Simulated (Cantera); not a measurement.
A closed system holds: 1 mol SiH2Cl2, 0.71 mol CH4, a varied amount of H2, held at 6.20 mbar.

These are equilibrium values from Cantera (NASA tables, ideal gas, pure condensed phases), not measurements of a reactor. Candidate condensed phases: C, C6H6, C7H8, C8H18, Si, SiC; 109 gas species. Mutual solubility and eutectic melting of coexisting phases are not modelled. The tables' values for SiCl3 are old estimates. Kinetics and transport are ignored.

Stable condensed phases, one row left out:

```
T in K \ n(H2) in mol
         7.3  20  34  47  60  73  86
   2248    A   A   A   B   C   C   D
   2198    A   A   A   A   A   A   A
   2148    A   A   A   A   A   A   A
   2098    A   A   A   A   A   A   A
   2048    A   A   A   A   A   A   A
   1998    A   A   A   A   A   A   A
   1948    A   A   A   A   A   A   A
   1848    A   A   E   E   E   E   E
   1798    A   A   E   E   E   E   E
   1748    A   A   E   E   E   E   E
   1698    A   A   E   E   E   E   E
   1648    A   A   E   E   E   E   E
```

A: SiC; B: C + SiC; C: C; D: gas only; E: Si + SiC.

Give the row for 1898 K.

7.3: SiC; 20: SiC; 34: SiC; 47: Si + SiC; 60: Si + SiC; 73: SiC; 86: SiC.
